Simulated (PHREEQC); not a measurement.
Part of a PHREEQC output (ion-association model, wateq4f.dat) (species under 1e-09 mol/kgw left out):

```
Initial solution 1.

-----------------------------Solution composition------------------------------

	Elements           Molality       Moles

	P                 3.100e-04   3.100e-04
	Se(6)             2.800e-02   2.800e-02

----------------------------Description of solution----------------------------

                                       pH  =   1.431      Charge balance
                                       pe  =   4.000
                        Activity of water  =   0.999
                 Ionic strength (mol/kgw)  =   5.936e-02
                       Mass of water (kg)  =   1.000e+00
                 Total alkalinity (eq/kg)  =  -5.631e-02
                       Temperature (°C)  =  20.00
                  Electrical balance (eq)  =  -6.673e-14
 Percent error, 100*(Cat-|An|)/(Cat+|An|)  =  -0.00
                               Iterations  =  10
                                  Total H  = 1.110694e+02
                                  Total O  = 5.561946e+01

----------------------------Distribution of species----------------------------

                                               Log       Log       Log    mole V
   Species          Molality    Activity  Molality  Activity     Gamma  cm³/mol

   H+              4.371e-02   3.706e-02    -1.359    -1.431    -0.072      0.00
   H2O             5.551e+01   9.988e-01     1.744    -0.001     0.000     18.05
P             3.100e-04
   H3PO4           2.499e-04   2.533e-04    -3.602    -3.596     0.006     (0)
   H2PO4-          6.014e-05   4.933e-05    -4.221    -4.307    -0.086     (0)
Se(6)         2.800e-02
   SeO4-2          1.565e-02   6.826e-03    -1.806    -2.166    -0.360     (0)
   HSeO4-          1.235e-02   1.004e-02    -1.908    -1.998    -0.090     (0)

------------------------------Saturation indices-------------------------------

  Phase               SI** log IAP   log K(293 K,   1 atm)

  H2(g)           -10.86    -13.99   -3.13  H2
  H2O(g)           -1.64     -0.00    1.64  H2O
  O2(g)           -63.19    -66.04   -2.85  O2

**For a gas, SI = log10(fugacity). Fugacity = pressure * phi / 1 atm.
  For ideal gases, phi = 1.
```

**Question.** What share of the Se does its main species hold, and what mean charge does dissolved Se carry?

**Answer.** SeO4-2 holds 56 % of the Se; over all its species the charge per Se is -1.56.

This is a speciation only: nothing precipitates in the calculation. H3PO4, which wateq4f.dat lacks, is added to it with the constant of phreeqc.dat. Rows of some solids may be left out of the saturation table. The pe isn't typed and stays at its default of 4, so the indices of metals, sulfur and redox gases mean little.
